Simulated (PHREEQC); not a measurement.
Solution (25 °C): 0.052 mol HF, 0.16 mol (CH3)4NF, 2.3e-06 mol H4SiO4 and 0.016 mol H3PO4 per kg of water. Closed to the air; pH follows from the charge balance.

Equilibrium calculation in PHREEQC: ion-association model, wateq4f.dat.

The ionic strength comes out as 0.160 mol/kgw. What activity coefficients do HPO4-2, HF2-, F-, SiF6-2, H2PO4- get?

HPO4-2 0.32, HF2- 0.72, F- 0.72, SiF6-2 0.32, H2PO4- 0.76.

Precipitation was switched off in this run. (CH3)4N+ isn't in the database: it is added as a free cation with an ion size of 4 Å. H3PO4, which wateq4f.dat lacks, is added to it with the constant of phreeqc.dat. SiF6-2 is the database's only silicon fluoride.
